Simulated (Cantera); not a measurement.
## Thermodynamics of metals in furnace atmospheres, feed Al + NH3 + H2 + CO

Feed: 1 mol Al, 2.7 mol NH3, 23 mol H2, 0.86 mol CO.

Cantera equilibrium calculation (NASA polynomials, part measured and part estimated; ideal gas, pure solids and liquids). Candidate condensed phases: Al, AlN, Al2O3, C, C6H6, C7H8, C8H18, H2O; 148 gas species. Mutual solubility and eutectic melting of coexisting phases are not modelled. Kinetics and transport are ignored.

Stable condensed phases:

```
T in K \ P in Pa
              10      61     370    2200   13000   82000  500000 3000000
   1300        A       A       B       B       B       B       A       A
   1275        A       B       B       B       B       B       A       A
   1250        A       B       B       B       B       B       A       A
   1225        A       B       B       B       B       B       A       A
   1200        B       B       B       B       B       B       A       A
   1175        B       B       B       B       B       B       A       A
   1150        B       B       B       B       B       B       A       A
   1125        B       B       B       B       B       B       A       A
   1100        B       B       B       B       B       B       A       A
   1075        B       B       B       B       B       A       A       A
   1050        B       B       B       B       B       A       A       A
   1025        B       B       B       B       B       A       A       A
   1000        B       B       B       B       B       A       A       A
```

A: AlN + Al2O3; B: AlN + Al2O3 + C.
